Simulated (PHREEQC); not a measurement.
# Brackish or sea water: speciation

Model water analysis in mmol/kgw, 25 °C, pH 6.97, pe 1.7:

```
constituent           mmol/kgw
--------------------  --------
Na                         497
K                         14.6
Ca                        19.9
Mg                        6.89
Cl                         509
S(6)                      23.6
Alkalinity (meq/kgw)     0.716
Si                       0.163
Mn(2)                    0.463
Sr                        13.8
Fe(2)                     2.31
```

Valence states are taken as typed.

Computed with PHREEQC (ion-association model, wateq4f.dat).

No solid was allowed to form.

What activity of water, charge-balance error does the model give?

activity of water 0.982; charge-balance error 3.7 %.

In which forms is Ca present?

Ca+2 90 %, CaSO4 9.6 % of the Ca.

Saturation is exceeded, for instance for Celestite, Siderite; the values hold only as long as no solid forms. Species that the database lacks are ignored.
